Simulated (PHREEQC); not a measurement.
PHREEQC input (ion-association model, phreeqc.dat):

```
SOLUTION 1
  temp 25
  units mol/kgw
  pH 7 charge
  F 0.00357
  N(-3) 0.00037
  Cl 0.32
END
```

Output (species under 1e-12 mol/kgw left out):

```
Initial solution 1.

-----------------------------Solution composition------------------------------

	Elements           Molality       Moles

	Cl                3.200e-01   3.200e-01
	F                 3.570e-03   3.570e-03
	N(-3)             3.700e-04   3.700e-04

----------------------------Description of solution----------------------------

                                       pH  =   0.603      Charge balance
                                       pe  =   4.000
    Specific Conductance (µS/cm,  25°C)  = 102366
                        Density (g/cm³)  =   1.00276
                               Volume (L)  =   1.00896
                        Activity of water  =   0.989
                 Ionic strength (mol/kgw)  =   3.200e-01
                       Mass of water (kg)  =   1.000e+00
                 Total alkalinity (eq/kg)  =  -3.232e-01
                       Temperature (°C)  =  25.00
                  Electrical balance (eq)  =  -3.880e-17
 Percent error, 100*(Cat-|An|)/(Cat+|An|)  =  -0.00
                               Iterations  =  10
                                  Total H  = 1.113371e+02
                                  Total O  = 5.550622e+01

----------------------------Distribution of species----------------------------

                                               Log       Log       Log    mole V
   Species          Molality    Activity  Molality  Activity     Gamma  cm³/mol

   H+              3.196e-01   2.493e-01    -0.495    -0.603    -0.108      0.00
   H2O             5.551e+01   9.891e-01     1.744    -0.005     0.000     18.07
Cl            3.200e-01
   Cl-             3.200e-01   2.179e-01    -0.495    -0.662    -0.167     18.56
F             3.570e-03
   HF              3.554e-03   3.826e-03    -2.449    -2.417     0.032     12.50
   F-              1.531e-05   1.023e-05    -4.815    -4.990    -0.175     -0.81
   HF2-            2.052e-07   1.502e-07    -6.688    -6.823    -0.135     22.56
N(-3)         3.700e-04
   NH4+            3.700e-04   2.351e-04    -3.432    -3.629    -0.197     18.31

------------------------------Saturation indices-------------------------------

  Phase               SI** log IAP   log K(298 K,   1 atm)

  H2(g)            -9.26    -12.36   -3.10  H2
  H2O(g)           -1.51     -0.00    1.50  H2O
  NH3(g)          -14.07    -12.27    1.80  NH3
  O2(g)           -64.78    -67.68   -2.89  O2

**For a gas, SI = log10(fugacity). Fugacity = pressure * phi / 1 atm.
  For ideal gases, phi = 1.
```

No solid was allowed to form. Rows of some solids may be left out of the saturation table. The pe isn't typed and stays at its default of 4, so the indices of metals, sulfur and redox gases mean little.
